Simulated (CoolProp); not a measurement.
Vapour-liquid equilibrium of R134a (1) + CF3OCH3 (HFE-143m) (2) at 257.8 K; x and y are mole fractions of (1).

Values from CoolProp's multi-fluid Helmholtz-energy mixture model, Tillner-Roth 1994 and Akasaka 2012; pair parameters Bell 2016.

```csv
x,"bubble pressure, mixture model (bar)","bubble pressure, Raoult's law (bar)","y, mixture model","y, Raoult's law"
0.05,1.449,1.442,0.059,0.056
0.2,1.490,1.470,0.226,0.220
0.35,1.524,1.497,0.380,0.378
0.5,1.553,1.524,0.527,0.530
0.65,1.577,1.552,0.670,0.677
0.8,1.596,1.579,0.811,0.819
0.95,1.612,1.607,0.952,0.955
```

The largest gap from Raoult's law is +1.9 % in bubble pressure, at x = 0.5. No azeotrope shows between x = 0.05 and 0.95.

Pair parameters are fitted to limited data, so mixtures are less certain than the pure fluids.
